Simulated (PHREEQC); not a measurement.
0.01 mol of Celestite (SrSO4) is brought to equilibrium with 1 kg of water holding 1 mmol/kgw NaCl, at 25 °C, the pH being set by adding NaOH or HCl. O2 is buffered at 0.21 atm. CO2 from the air is kept out. Solids allowed: Celestite. Others were left out.

Computed with PHREEQC (ion-association model, phreeqc.dat).

```tsv
pH	dissolved Sr (mol/kgw)	dissolved S (mol/kgw)	HSO4- (mol/kgw)
2	0.00103	0.00103	0.000397
2.83	0.000713	0.000713	(withheld)
3.67	0.000656	0.000656	1.03e-5
4.5	0.000647	0.000647	1.53e-6
5.33	0.000646	0.000646	2.26e-7
6.17	0.000646	0.000646	3.27e-8
7	0.000646	0.000646	4.84e-9
7.83	0.000646	0.000646	7.16e-10
8.67	0.000646	0.000646	(withheld)
9.5	0.000646	0.000646	(withheld)
10.33	0.000651	0.000651	(withheld)
11.17	0.000681	0.000681	(withheld)
12	0.000831	0.000831	5.13e-14
```

**Question.** Fill in the missing entries.

**Answer.** 
- 2.83, HSO4- (mol/kgw): 6.87e-5
- 8.67, HSO4- (mol/kgw): 1.04e-10
- 9.5, HSO4- (mol/kgw): 1.53e-11
- 10.33, HSO4- (mol/kgw): 2.27e-12
- 11.17, HSO4- (mol/kgw): 3.32e-13

Species that the database lacks are ignored.
